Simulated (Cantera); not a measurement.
Cantera with NASA thermochemical tables; ideal gases at 1 bar, condensed phases pure. Values are per mole of reaction as written; species without (g) are pure solids or liquids, kept so even where they would boil at 1 bar. The tables' values for BOCl are old estimates.

2 B2O3(g) + 4 Cl(g) = 4 BOCl(g) + O2(g)

| T (K) | ΔH° (kJ) | ΔS° (J/K) | ΔG° (kJ) | log10 K |
|---|---|---|---|---|
| 300 | (withheld) | (withheld) | (withheld) | (withheld) |
| 2150 | (withheld) | (withheld) | (withheld) | (withheld) |
| 2225 | (withheld) | (withheld) | (withheld) | (withheld) |
| 2300 | -106.3 | -102.8 | 130.0 | -2.95 |
| 2375 | (withheld) | (withheld) | (withheld) | (withheld) |
| 2450 | -108.0 | -103.5 | 145.5 | -3.10 |

### Question
Complete the blanks.

### Answer

- 300, ΔH° (kJ): -78.5
- 300, ΔS° (J/K): -73.5
- 300, ΔG° (kJ): -56.4
- 300, log10 K: 9.82
- 2150, ΔH° (kJ): -104.6
- 2150, ΔS° (J/K): -102.0
- 2150, ΔG° (kJ): 114.7
- 2150, log10 K: -2.79
- 2225, ΔH° (kJ): -105.4
- 2225, ΔS° (J/K): -102.4
- 2225, ΔG° (kJ): 122.3
- 2225, log10 K: -2.87
- 2375, ΔH° (kJ): -107.2
- 2375, ΔS° (J/K): -103.1
- 2375, ΔG° (kJ): 137.7
- 2375, log10 K: -3.03
